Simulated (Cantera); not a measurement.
A Cantera script and what it prints.

```python
import numpy as np
import cantera as ct

gas_names = [...]  # 136 gases of nasa_gas.yaml made of C, H, N, O
cond_names = """
    C(gr) C6H6(L) C7H8(L) C8H18(L),n-octa H2O(s) H2O(L)
""".split()


# ... load() reads the species with a 1 bar reference pressure and builds the phases ...
atoms = {
    'CH3OH': {'C': 1, 'H': 4, 'O': 1},
    'NH3': {'N': 1, 'H': 3},
}
top_T = {'C(gr)': 4500}  # K; cautious upper limits of use, not melting points


# ... equilibrate(T, P, feed) seeds the gas with the atoms and calls Mixture.equilibrate('TP', solver="vcs", rtol=1e-11, max_steps=5000) ...
results = []
feed = {'CH3OH': 1, 'NH3': 1.6}  # mol
P = 101325  # Pa
for T in [1025, 1225, 1425, 1625, 1825, 2025, 2225]:
    mix = equilibrate(T, P, feed)
    results.append((T, P, feed, dict(zip(mix.species_names, mix.species_moles))))

top = {s: max(r[3][s] / sum(r[3][g] for g in gas_names) for r in results) for s in gas_names}
cols = sorted((s for s in top if top[s] > 0.001), key=lambda s: -top[s])[:8]
seen = [c for c in cond_names if any(r[3].get(c, 0) > 1e-12 for r in results)]
print("log10 of partial pressures in bar; condensed amounts in mol")
print(f"{'T/K':>10s}" + "".join(f"{s[:9]:>10s}" for s in cols + seen))
for T, P, feed, n in results:
    ng = sum(n[g] for g in gas_names)
    print(f"{T:10.4g}" + "".join(f"{np.log10(max(n[s] / ng * P / 1e5, 1e-99)):10.3f}" for s in cols)
          + "".join(f"{n.get(c, 0):10.4g}" for c in seen))
```

Output:

```
log10 of partial pressures in bar; condensed amounts in mol
       T/K        H2        CO        N2       CH4       H2O       CO2         H
      1025    -0.171    -0.869    -0.857    -1.495    -1.596    -2.181    -8.446
      1225    -0.147    -0.796    -0.880    -2.382    -2.442    -3.258    -6.580
      1425    -0.144    -0.789    -0.883    -3.081    -3.081    -4.083    -5.238
      1625    -0.144    -0.788    -0.884    -3.724    -3.453    -4.589    -4.223
      1825    -0.144    -0.787    -0.884    -4.397    -3.568    -4.805    -3.428
      2025    -0.144    -0.788    -0.884    -5.003    -3.591    -4.904    -2.788
      2225    -0.146    -0.788    -0.885    -5.514    -3.595    -4.967    -2.262
```

Equilibrium computed with Cantera from the NASA thermochemical tables; the gas is ideal and each condensed phase is pure.
